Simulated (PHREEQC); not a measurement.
Consider water at 25 °C with 9.1 mmol/kgw NH4HF2, 0.28 mmol/kgw H2SiF6 and 0.033 mmol/kgw H3PO4. It is in equilibrium with CO2 at log p = -2 (atm). Otherwise closed; pH follows from the charge balance.

The numbers come from PHREEQC with the ion-association model, phreeqc.dat.

Give the saturation index SI = log(IAP/K) of Chalcedony (SiO2), Quartz (SiO2), before anything precipitates. Which could form?

Chalcedony -5.21; Quartz -4.79. All of them are undersaturated. (pH 3.15.)

SiF6-2 is the database's only silicon fluoride.

A positive SI says that a solid can form, not how fast.
